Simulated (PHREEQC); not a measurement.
Part of a PHREEQC output (ion-association model, phreeqc.dat) (species under 1e-09 mol/kgw left out):

```
Initial solution 1.

-----------------------------Solution composition------------------------------

	Elements           Molality       Moles

	N(5)              1.500e-03   1.500e-03
	Na                1.100e-02   1.100e-02
	P                 1.100e-02   1.100e-02

----------------------------Description of solution----------------------------

                                       pH  =   3.198      Charge balance
                                       pe  =   4.000
    Specific Conductance (µS/cm,  20°C)  = 1009
                        Density (g/cm³)  =   0.99921
                               Volume (L)  =   1.00220
                        Activity of water  =   1.000
                 Ionic strength (mol/kgw)  =   1.170e-02
                       Mass of water (kg)  =   1.000e+00
                 Total alkalinity (eq/kg)  =  -1.500e-03
                       Temperature (°C)  =  20.00
                  Electrical balance (eq)  =   6.213e-11
 Percent error, 100*(Cat-|An|)/(Cat+|An|)  =   0.00
                               Iterations  =   9
                                  Total H  = 1.110359e+02
                                  Total O  = 5.555472e+01

----------------------------Distribution of species----------------------------

                                               Log       Log       Log    mole V
   Species          Molality    Activity  Molality  Activity     Gamma  cm³/mol

   H+              6.976e-04   6.341e-04    -3.156    -3.198    -0.041      0.00
   H2O             5.551e+01   9.996e-01     1.744    -0.000     0.000     18.05
N(5)          1.500e-03
   NO3-            1.500e-03   1.339e-03    -2.824    -2.873    -0.049     29.05
Na            1.100e-02
   Na+             1.100e-02   9.876e-03    -1.959    -2.005    -0.047     -1.65
   NaHPO4-         1.868e-08   1.681e-08    -7.729    -7.774    -0.046     34.39
P             1.100e-02
   H2PO4-          1.019e-02   9.172e-03    -1.992    -2.038    -0.046     33.40
   H3PO4           8.037e-04   8.059e-04    -3.095    -3.094     0.001     47.12
   HPO4-2          1.339e-06   8.729e-07    -5.873    -6.059    -0.186      7.13
   NaHPO4-         1.868e-08   1.681e-08    -7.729    -7.774    -0.046     34.39

------------------------------Saturation indices-------------------------------

  Phase               SI** log IAP   log K(293 K,   1 atm)

  H2(g)           -14.44    -17.52   -3.09  H2
  H2O(g)           -1.63     -0.00    1.63  H2O
  O2(g)           -56.12    -58.97   -2.85  O2

**For a gas, SI = log10(fugacity). Fugacity = pressure * phi / 1 atm.
  For ideal gases, phi = 1.
```

Task: What share of the P does its main species hold, and what mean charge does dissolved P carry?

Result: H2PO4- holds 93 % of the P; over all its species the charge per P is -0.93.

Precipitation was switched off in this run. Complexes and solids missing from the database can't appear. Rows of some solids may be left out of the saturation table. The pe isn't typed and stays at its default of 4, so the indices of metals, sulfur and redox gases mean little.
